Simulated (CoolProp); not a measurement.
A single-stage vapour-compression cycle with R1234yf: evaporating at 235.15 K (dew point), condensing at 270.15 K (bubble point), superheat 2 K, subcooling 0 K, compressor efficiency 0.65, no pressure losses. Each further row changes one setting.

Model: reference Helmholtz-energy equation of state, Lemmon 2022, in CoolProp.

```
case                              cooling COP  pressure ratio  discharge temperature (K)  refrigerating effect (kJ/kg)  volumetric capacity (kJ/m³)
--------------------------------  -----------  --------------  -------------------------  ----------------------------  ---------------------------
as stated                                 [?]            4.16                      288.0                           143                          588
evaporating temperature 240.15 K         4.55            3.30                        [?]                           [?]                          [?]
condensing temperature 265.15 K          4.48            3.48                        [?]                           150                          614
subcooling 5 K                           3.90            4.16                      288.0                           150                          614
superheat 12 K                            [?]            4.16                        [?]                           151                          [?]
compressor efficiency 0.55               3.16            4.16                      295.5                           143                          588
```

### Question
Complete the blanks.

### Answer

- as stated, cooling COP: 3.73
- evaporating temperature 240.15 K, discharge temperature (K): 285.1
- evaporating temperature 240.15 K, refrigerating effect (kJ/kg): 147
- evaporating temperature 240.15 K, volumetric capacity (kJ/m³): 749
- condensing temperature 265.15 K, discharge temperature (K): 281.5
- superheat 12 K, cooling COP: 3.76
- superheat 12 K, discharge temperature (K): 298.6
- superheat 12 K, volumetric capacity (kJ/m³): 592
